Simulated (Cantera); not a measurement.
## Dilute partial oxidation

An isothermal, constant-pressure homogeneous reactor starts with 2.52 % CH4, 0.630 % O2, 96.9 % N2, at 1100 K and 1.00 bar.

Detailed kinetics in Cantera: GRI-Mech 3.0 (53 species, 325 reactions). GRI-Mech 3.0 stops at C3 and has no aromatics, soot or wall deposition, so with more carbon than oxygen in the feed, carbon stays in small species such as C2H2 where larger ones or solid carbon would form.

```csv
t (s),x CH4,x O2,x CH2O,x H2O2,x CH2CO
0.000500,0.0252,0.00630,2.29e-12,5.93e-12,<1e-12
0.00128,0.0252,0.00630,1.55e-11,3.11e-11,<1e-12
0.00327,0.0252,0.00630,1.12e-10,1.27e-10,<1e-12
0.00836,0.0252,0.00630,9.27e-10,3.54e-10,<1e-12
0.0214,0.0252,0.00630,8.76e-9,6.24e-10,<1e-12
0.0547,0.0252,0.00630,6.95e-8,5.70e-10,<1e-12
0.140,0.0252,0.00630,3.13e-7,5.16e-10,<1e-12
0.358,0.0252,0.00629,9.69e-7,5.72e-10,5.46e-12
0.914,0.0252,0.00629,2.66e-6,7.23e-10,5.85e-11
2.34,0.0252,0.00628,6.94e-6,1.12e-9,7.99e-10
5.98,0.0251,0.00625,1.64e-5,2.08e-9,1.82e-8
15.3,0.0249,0.00612,2.80e-5,3.57e-9,6.47e-7
39.1,0.0237,0.00537,3.65e-5,6.02e-9,1.99e-5
100,0.0186,0.000711,8.20e-6,1.09e-9,3.45e-5
```
x: mole fraction; the columns are a selection and need not sum to one.

Equilibrium at this temperature and pressure: CH4 0.00999, O2 <1e-12, CH2O 1.78e-10, H2O2 <1e-12, CH2CO 1.06e-9 (gas phase only).
